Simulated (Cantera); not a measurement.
# CH3SiH3 + C2H4 + H2 (silicon carbide growth)

Feed: 1 mol CH3SiH3, 0.015 mol C2H4, 23 mol H2.

Equilibrium computed with Cantera from the NASA thermochemical tables; the gas is ideal and each condensed phase is pure. Candidate condensed phases: C, C6H6, C7H8, C8H18, Si, SiC; 87 gas species. The feed counts by its element totals alone. Rates play no part.

Stable condensed phases:

```
T in K \ P in Pa
            100    320   1000   3200  10000  32000 100000
   1773       A      A      A      A      A      A      A
   1673       A      A      A      A      A      A      B
   1573       A      A      A      A      A      A      B
   1473       A      A      A      A      A      A      B
   1373       A      A      A      A      A      B      B
   1273       A      A      A      A      A      B      B
   1173       A      A      A      A      B      B      B
   1073       A      A      A      B      B      B      B
    973       A      A      B      B      B      B      B
```

A: C + SiC; B: SiC.
